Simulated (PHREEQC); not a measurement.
Part of a PHREEQC output (ion-association model, phreeqc.dat) (species under 1e-09 mol/kgw left out):

```
Initial solution 1.

-----------------------------Solution composition------------------------------

	Elements           Molality       Moles

	K                 2.440e-02   2.440e-02
	P                 2.120e-02   2.120e-02

----------------------------Description of solution----------------------------

                                       pH  =   6.246      Charge balance
                                       pe  =   4.000
    Specific Conductance (µS/cm,  25°C)  = 2378
                        Density (g/cm³)  =   0.99920
                               Volume (L)  =   1.00381
                        Activity of water  =   0.999
                 Ionic strength (mol/kgw)  =   2.744e-02
                       Mass of water (kg)  =   1.000e+00
                 Total alkalinity (eq/kg)  =   3.200e-03
                       Temperature (°C)  =  25.00
                  Electrical balance (eq)  =  -5.932e-15
 Percent error, 100*(Cat-|An|)/(Cat+|An|)  =  -0.00
                               Iterations  =   7
                                  Total H  = 1.110516e+02
                                  Total O  = 5.559102e+01

----------------------------Distribution of species----------------------------

                                               Log       Log       Log    mole V
   Species          Molality    Activity  Molality  Activity     Gamma  cm³/mol

   H+              6.468e-07   5.676e-07    -6.189    -6.246    -0.057      0.00
   OH-             2.098e-08   1.782e-08    -7.678    -7.749    -0.071     -3.95
   H2O             5.551e+01   9.992e-01     1.744    -0.000     0.000     18.07
K             2.440e-02
   K+              2.432e-02   2.067e-02    -1.614    -1.685    -0.071      9.12
   KHPO4-          7.935e-05   6.827e-05    -4.100    -4.166    -0.065     38.27
P             2.120e-02
   H2PO4-          1.800e-02   1.548e-02    -1.745    -1.810    -0.065     33.36
   HPO4-2          3.123e-03   1.694e-03    -2.505    -2.771    -0.266      7.22
   KHPO4-          7.935e-05   6.827e-05    -4.100    -4.166    -0.065     38.27
   H3PO4           1.286e-06   1.294e-06    -5.891    -5.888     0.003     47.41
   PO4-3           5.666e-09   1.345e-09    -8.247    -8.871    -0.624    -22.13

------------------------------Saturation indices-------------------------------

  Phase               SI** log IAP   log K(298 K,   1 atm)

  H2(g)           -20.54    -23.64   -3.10  H2
  H2O(g)           -1.50     -0.00    1.50  H2O
  O2(g)           -42.20    -45.10   -2.89  O2

**For a gas, SI = log10(fugacity). Fugacity = pressure * phi / 1 atm.
  For ideal gases, phi = 1.
```

### Question
What share of the P does its main species hold, and what mean charge does dissolved P carry?

### Answer
H2PO4- holds 85 % of the P; over all its species the charge per P is -1.15.

Precipitation was switched off in this run. Rows of some solids may be left out of the saturation table. The pe isn't typed and stays at its default of 4, so the indices of metals, sulfur and redox gases mean little.
